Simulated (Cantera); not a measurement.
Input (Python, Cantera) and output of one run.

```python
import numpy as np
import cantera as ct

gas_names = """
    N NO
""".split()
cond_names = """
    HgO(s) Hg(cr) Hg(L)
""".split()


# ... load() reads the species with a 1 bar reference pressure and builds the phases ...
species = {s.name: s for s in load("nasa_gas.yaml", gas_names) + load("nasa_condensed.yaml", cond_names)}
# Each term lists the table entries of one substance; the one whose range holds T is used.
reactions = {
    'N(g) + HgO = NO(g) + Hg':
        [(-1, ['N']), (-1, ['HgO(s)']), (1, ['NO']), (1, ['Hg(cr)', 'Hg(L)'])],
}


def pick(names, T):
    return next(species[n] for n in names if species[n].thermo.min_temp <= T <= species[n].thermo.max_temp)


results = []
for label, terms in reactions.items():
    print(label)
    print("     T/K   dH/kJ  dS/(J/K)   dG/kJ   log10 K")
    for T in [300, 350, 400, 450, 500, 550, 600, 650, 700, 750, 800]:
        used = [(nu, pick(names, T)) for nu, names in terms]
        dH = sum(nu * s.thermo.h(T) for nu, s in used) / 1e6
        dS = sum(nu * s.thermo.s(T) for nu, s in used) / 1e3
        dG = dH - T * dS / 1e3
        logK = -dG * 1e6 / (ct.gas_constant * T * np.log(10))
        results.append((label, T, dH, dS, dG, logK, [s.name for _, s in used]))
        print(f"{T:8g} {dH:8.1f} {dS:8.1f} {dG:8.1f} {logK:8.2f}")
```

Result:

```
N(g) + HgO = NO(g) + Hg
     T/K   dH/kJ  dS/(J/K)   dG/kJ   log10 K
     300   -290.6     63.1   -309.6    53.90
     350   -291.1     61.9   -312.7    46.67
     400   -291.6     60.4   -315.8    41.23
     450   -292.2     59.0   -318.7    37.00
     500   -292.9     57.5   -321.7    33.60
     550   -293.7     56.0   -324.5    30.82
     600   -294.5     54.6   -327.3    28.49
     650   -295.3     53.3   -330.0    26.52
     700   -296.2     52.0   -332.6    24.82
     750   -297.1     50.8   -335.2    23.34
     800   -298.0     49.6   -337.7    22.05
```

Cantera with NASA thermochemical tables; ideal gases at 1 bar, condensed phases pure. Condensed species are held in their standard states even where they would react or evaporate.
